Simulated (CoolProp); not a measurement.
The fluid at 293.15 K and 2.9 MPa is throttled through a valve to 1.51 MPa with no heat exchange. The same conditions are run with several fluids, on thermodynamics alone (safety and materials aside).

Model: reference Helmholtz-energy equation of state of each fluid (propane: Lemmon 2009; n-perfluorobutane: Gao 2022; R114: Platzer 1990; decamethylcyclopentasiloxane (D5): Thol 2019; isopentane: Lemmon 2006), in CoolProp. The equations of Platzer and Polt are older, rougher fits.

```
fluid                              temperature change (K)  final density (kg/m³)
---------------------------------  ----------------------  ---------------------
propane                                              +0.1                    502
n-perfluorobutane                                    +0.2                   1520
R114                                                 +0.4                   1470
decamethylcyclopentasiloxane (D5)                    +0.6                    960
isopentane                                           +0.5                    621
```
